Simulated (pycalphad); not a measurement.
Source of the numbers: pycalphad with the COST 507 light-alloy database (1999); pressure 1 atm. No gas phase is included, though pure Mg would boil below 1650 K. These are 1990s assessments: newer ones move some temperatures and phases. Kinetics are ignored, which matters at the lower temperatures.

Q: How does the equilibrium phase assembly of Mg-11.99Cu-1.4Si (at.%) change on cooling from 1650 K to 350 K?

A: 
| T (K) | phases above | phases below |
|---|---|---|
| 805.7 | liquid | hcp + liquid |
| 786.6 | hcp + liquid | hcp + liquid + MG2SI |
| 751.5 | hcp + liquid + MG2SI | CUMG2 + hcp + MG2SI |
Changes were sought between steps of 50 K, so a narrower field can be missed.

Database names, with the compositions (at.%) that they take in these runs: CUMG2: Mg 67 Cu 33; MG2SI: Mg 67 Si 33.
